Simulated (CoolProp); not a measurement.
A single-stage vapour-compression cycle with the fluid: evaporating at 309.15 K (dew point), condensing at 349.15 K (bubble point), superheat 0 K, subcooling 0 K, compressor efficiency 0.9, no pressure losses. The same conditions are run with several fluids, on thermodynamics alone (safety and materials aside).

The numbers come from the reference Helmholtz-energy equation of state of each fluid (n-perfluorobutane: Gao 2022; R134a: Tillner-Roth 1994; cyclopropane: Polt 1992; R114: Platzer 1990; R1234ze(Z): Akasaka 2019; neopentane: Lemmon 2006) in CoolProp. The equations of Platzer and Polt are older, rougher fits.

```
fluid              cooling COP  pressure ratio  discharge temperature (K)  refrigerating effect (kJ/kg)  volumetric capacity (kJ/m³)
-----------------  -----------  --------------  -------------------------  ----------------------------  ---------------------------
n-perfluorobutane         3.76            2.81                      349.2                          35.1                         1390
R134a                     4.78            2.65                      355.2                           103                         4590
cyclopropane              5.47            2.43                      360.6                           284                         5310
R114                      5.30            2.82                      349.1                          81.6                         1790
R1234ze(Z)                5.66            3.05                      349.9                           144                         1800
neopentane                5.31            2.80                      349.2                           193                         1420
```

The compression ends wet for: n-perfluorobutane; R114; neopentane.
